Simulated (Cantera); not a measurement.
Feed: 1 mol C₂H₆, 0.57 mol O₂, 15 mol N₂, held at 0.320 bar.

These are equilibrium values from Cantera (NASA tables, ideal gas, pure condensed phases), not measurements of a reactor. Ions and electrons are included (thermal ionisation). Equilibrium is a limit: real reactors are often held back by kinetics, nucleation or transport. All values below are at 4000 K.

| species | before | after |
|---|---|---|
| N₂ | 0.655 | 0.711 |
| H | 0.248 | 0.180 |
| CO | 0.0508 | 0.0476 |
| O | 1.98e-6 | 0.0472 |
| C | 0.0110 | 4.31e-7 |
| CN | 0.0193 | 7.91e-7 |
| C₂ | 0.00103 | <1e-9 |
| C₃ | 0.000473 | <1e-9 |
| O₂ | <1e-9 | 0.000322 |
| C₂H | 0.000207 | <1e-9 |
| C₂N₂ | 4.40e-5 | <1e-9 |
| CH | 7.16e-5 | 2.05e-9 |
Gas species are given as mole fractions.

Problem. Which change was made?
(A) pressure from 0.320 bar to 1.00 bar
(B) pressure from 0.320 bar to 0.00100 bar
(C) C₂H₆ replaced by CH₃OH
(D) pressure from 0.320 bar to 0.0430 bar

Solution. C, C₂H₆ replaced by CH₃OH
